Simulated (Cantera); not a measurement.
Feed: 1 mol Ti(OiPr)4, 0.066 mol C3H8, 7.7 mol NH3, at 1948.15 K and 10.0 mbar.

Equilibrium computed with Cantera from the NASA thermochemical tables; the gas is ideal and each condensed phase is pure. Candidate condensed phases: C, C6H6, C7H8, C8H18, H2O, Ti, TiC, TiN, TiO, TiO2, Ti2O3, Ti3O5, Ti4O7; 139 gas species. The feed counts by its element totals alone. TiC: taken at fixed stoichiometry. Equilibrium is a limit: real reactors are often held back by kinetics, nucleation or transport.

Base state: H2 0.756, CO 0.118, N2 0.112, H 0.00983, HCN 0.00348, C2H2 (acetylene) 0.000408, HNC 0.000179 (mole fractions); condensed: C(graphite) + TiC(s).

Q: What changes in the equilibrium state with this change: Ti(OiPr)4 replaced by Ti?

A: 
```json
[
 {"species": "H2", "before": "0.756", "after": "0.765"},
 {"species": "N2", "before": "0.112", "after": "0.225"},
 {"species": "H", "before": "0.00983", "after": "0.00990"},
 {"species": "CO", "before": "0.118", "after": "0"},
 {"species": "C2H2 (acetylene)", "before": "0.000408", "after": "5.27e-7"},
 {"species": "HNC", "before": "0.000179", "after": "9.14e-6"},
 {"species": "HCN", "before": "0.00348", "after": "0.000177"},
 {"species": "C(graphite), mol", "before": "7.05", "after": "0"},
 {"species": "TiC(s), mol", "before": "1.000", "after": "0.195"},
 {"species": "TiN(s), mol", "before": "0", "after": "0.805"}
]
```
Mutual solubility and eutectic melting of coexisting phases are not modelled. TiN, TiC: taken at fixed stoichiometry. Condensed phases not in the tables: solid solutions among these carbides, nitrides and lower oxides.

Q: What changes in the equilibrium state with this change: temperature from 1948.15 K to 1650 K?

A: 
```
species             before     after
----------------  --------  --------
H2                   0.756     0.766
CO                   0.118     0.119
N2                   0.112     0.114
H                  0.00983  0.000795
HCN                0.00348  0.000816
C2H2 (acetylene)  0.000408   3.49e-5
HNC               0.000179   2.14e-5
C(graphite), mol      7.05      7.17
TiC(s), mol          1.000      1.00
```
